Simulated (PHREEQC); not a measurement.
Part of a PHREEQC output (ion-association model, phreeqc.dat) (species under 1e-09 mol/kgw left out):

```
Initial solution 1.

-----------------------------Solution composition------------------------------

	Elements           Molality       Moles

	Mg                3.200e-02   3.200e-02
	Na                1.600e-03   1.600e-03
	S(6)              3.280e-02   3.280e-02

----------------------------Description of solution----------------------------

                                       pH  =   6.906      Charge balance
                                       pe  =   4.000
    Specific Conductance (µS/cm,  20°C)  = 3345
                        Density (g/cm³)  =   1.00220
                               Volume (L)  =   1.00176
                        Activity of water  =   0.999
                 Ionic strength (mol/kgw)  =   7.745e-02
                       Mass of water (kg)  =   1.000e+00
                 Total alkalinity (eq/kg)  =   7.388e-18
                       Temperature (°C)  =  20.00
                  Electrical balance (eq)  =   1.947e-14
 Percent error, 100*(Cat-|An|)/(Cat+|An|)  =   0.00
                               Iterations  =   6
                                  Total H  = 1.110124e+02
                                  Total O  = 5.563742e+01

----------------------------Distribution of species----------------------------

                                               Log       Log       Log    mole V
   Species          Molality    Activity  Molality  Activity     Gamma  cm³/mol

   H+              1.482e-07   1.241e-07    -6.829    -6.906    -0.077      0.00
   OH-             7.048e-08   5.513e-08    -7.152    -7.259    -0.107     -4.02
   H2O             5.551e+01   9.991e-01     1.744    -0.000     0.000     18.05
Mg            3.200e-02
   Mg+2            1.879e-02   8.213e-03    -1.726    -2.085    -0.359    -21.04
   MgSO4           1.321e-02   1.345e-02    -1.879    -1.871     0.008      5.63
   MgOH+           1.860e-07   1.517e-07    -6.731    -6.819    -0.088     (0)
Na            1.600e-03
   Na+             1.541e-03   1.235e-03    -2.812    -2.909    -0.096     -1.42
   NaSO4-          5.926e-05   4.769e-05    -4.227    -4.322    -0.094     16.05
S(6)          3.280e-02
   SO4-2           1.953e-02   7.961e-03    -1.709    -2.099    -0.390     14.69
   MgSO4           1.321e-02   1.345e-02    -1.879    -1.871     0.008      5.63
   NaSO4-          5.926e-05   4.769e-05    -4.227    -4.322    -0.094     16.05
   HSO4-           1.082e-07   8.629e-08    -6.966    -7.064    -0.098     40.12

------------------------------Saturation indices-------------------------------

  Phase               SI** log IAP   log K(293 K,   1 atm)

  H2(g)           -21.85    -24.94   -3.09  H2
  H2O(g)           -1.63     -0.00    1.63  H2O
  O2(g)           -41.29    -44.14   -2.85  O2

**For a gas, SI = log10(fugacity). Fugacity = pressure * phi / 1 atm.
  For ideal gases, phi = 1.
```

Problem. What share of the S does its main species hold, and what mean charge does dissolved S carry?

Solution. SO4-2 holds 60 % of the S; over all its species the charge per S is -1.19.

This is a speciation only: nothing precipitates in the calculation. Species that the database lacks are ignored. Rows of some solids may be left out of the saturation table. The pe isn't typed and stays at its default of 4, so the indices of metals, sulfur and redox gases mean little.
